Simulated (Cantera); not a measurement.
Predominance diagram of Ca at 1725 K against the partial pressures of O2 and Cl2 (log10, bar). Cantera with NASA thermochemical tables; ideal gases at 1 bar, condensed phases pure. Candidates: Ca(l), CaCl2(l), CaO(s). Only these pure phases compete in this equilibrium. Not in the tables: oxide halides.

```
log p(Cl2) \ log p(O2)
        columns: -14, -13.3, -12.7, -12, -11.3, -10.7, -10, -9.3, -8.7, -8, -7.3, -6.7, -6, -5.3, -4.7, -4, -3.3, -2.7, -2, -1.3, -0.7, 0
      0  A A A A A A A A A A A A A A A A A A A A A A
   -1.1  A A A A A A A A A A A A A A A A A A A A A A
   -2.2  A A A A A A A A A A A A A A A A A A A A A A
   -3.3  A A A A A A A A A A A A A A A A A A A A A B
   -4.4  A A A A A A A A A A A A A A A A A A B B B B
   -5.6  A A A A A A A A A A A A A A B B B B B B B B
   -6.7  A A A A A A A A A A A B B B B B B B B B B B
   -7.8  A A A A A A A B B B B B B B B B B B B B B B
   -8.9  A A A A B B B B B B B B B B B B B B B B B B
    -10  A B B B B B B B B B B B B B B B B B B B B B
```

A: CaCl2(l); B: CaO(s).
